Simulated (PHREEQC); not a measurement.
Part of a PHREEQC output (ion-association model, phreeqc.dat) (species under 1e-09 mol/kgw left out):

```
Initial solution 1.

-----------------------------Solution composition------------------------------

	Elements           Molality       Moles

	Cl                1.600e-02   1.600e-02
	Mg                8.000e-03   8.000e-03
	S(6)              4.100e-03   4.100e-03

----------------------------Description of solution----------------------------

                                       pH  =   2.193      Charge balance
                                       pe  =   4.000
    Specific Conductance (µS/cm,  25°C)  = 4290
                        Density (g/cm³)  =   0.99799
                               Volume (L)  =   1.00318
                        Activity of water  =   0.999
                 Ionic strength (mol/kgw)  =   3.047e-02
                       Mass of water (kg)  =   1.000e+00
                 Total alkalinity (eq/kg)  =  -8.200e-03
                       Temperature (°C)  =  25.00
                  Electrical balance (eq)  =   4.149e-15
 Percent error, 100*(Cat-|An|)/(Cat+|An|)  =   0.00
                               Iterations  =  10
                                  Total H  = 1.110206e+02
                                  Total O  = 5.552262e+01

----------------------------Distribution of species----------------------------

                                               Log       Log       Log    mole V
   Species          Molality    Activity  Molality  Activity     Gamma  cm³/mol

   H+              7.343e-03   6.414e-03    -2.134    -2.193    -0.059      0.00
   H2O             5.551e+01   9.994e-01     1.744    -0.000     0.000     18.07
Cl            1.600e-02
   Cl-             1.600e-02   1.352e-02    -1.796    -1.869    -0.073     18.21
Mg            8.000e-03
   Mg+2            6.970e-03   3.790e-03    -2.157    -2.421    -0.265    -21.42
   MgSO4           1.030e-03   1.037e-03    -2.987    -2.984     0.003      5.84
S(6)          4.100e-03
   SO4-2           2.213e-03   1.167e-03    -2.655    -2.933    -0.278     15.05
   MgSO4           1.030e-03   1.037e-03    -2.987    -2.984     0.003      5.84
   HSO4-           8.572e-04   7.277e-04    -3.067    -3.138    -0.071     40.41

------------------------------Saturation indices-------------------------------

  Phase               SI** log IAP   log K(298 K,   1 atm)

  H2(g)           -12.43    -15.54   -3.10  H2
  H2O(g)           -1.50     -0.00    1.50  H2O
  O2(g)           -58.42    -61.31   -2.89  O2

**For a gas, SI = log10(fugacity). Fugacity = pressure * phi / 1 atm.
  For ideal gases, phi = 1.
```

Task: What share of the S does its main species hold, and what mean charge does dissolved S carry?

Result: SO4-2 holds 54 % of the S; over all its species the charge per S is -1.29.

This is a speciation only: nothing precipitates in the calculation. Rows of some solids may be left out of the saturation table. The pe isn't typed and stays at its default of 4, so the indices of metals, sulfur and redox gases mean little.
